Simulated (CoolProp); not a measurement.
A single-stage vapour-compression cycle with the fluid: evaporating at 227.15 K (dew point), condensing at 295.15 K (bubble point), superheat 2 K, subcooling 8 K, compressor efficiency 0.9, no pressure losses. The same conditions are run with several fluids, on thermodynamics alone (safety and materials aside).

Computed with CoolProp (reference Helmholtz-energy equation of state of each fluid (R404A: Lemmon 2003; hydrogen sulfide: Lemmon 2006; 1-butene: Lemmon 2005; hydrogen chloride: Thol 2018; propylene: Lemmon 2013; R115: Lemmon 2016)). Blends and air are pseudo-pure fits.

Rank R404A, hydrogen sulfide, 1-butene, hydrogen chloride, propylene, R115 by cooling COP, highest first.

1-butene (2.46), propylene (2.35), hydrogen sulfide (2.29), R404A (2.18), R115 (2.08), hydrogen chloride (2.06)

```json
[
 {"fluid": "R404A", "pressure ratio": "11.7", "discharge temperature (K)": "314.8", "refrigerating effect (kJ/kg)": "122", "volumetric capacity (kJ/m³)": "644"},
 {"fluid": "hydrogen sulfide", "pressure ratio": "9.42", "discharge temperature (K)": "415.1", "refrigerating effect (kJ/kg)": "407", "volumetric capacity (kJ/m³)": "1500"},
 {"fluid": "1-butene", "pressure ratio": "17.3", "discharge temperature (K)": "320.8", "refrigerating effect (kJ/kg)": "302", "volumetric capacity (kJ/m³)": "141"},
 {"fluid": "hydrogen chloride", "pressure ratio": "7.20", "discharge temperature (K)": "416.3", "refrigerating effect (kJ/kg)": "284", "volumetric capacity (kJ/m³)": "3690"},
 {"fluid": "propylene", "pressure ratio": "9.82", "discharge temperature (K)": "329.4", "refrigerating effect (kJ/kg)": "298", "volumetric capacity (kJ/m³)": "746"},
 {"fluid": "R115", "pressure ratio": "11.3", "discharge temperature (K)": "295.1", "refrigerating effect (kJ/kg)": "69.9", "volumetric capacity (kJ/m³)": "434"}
]
```

The compression ends wet for: R115.
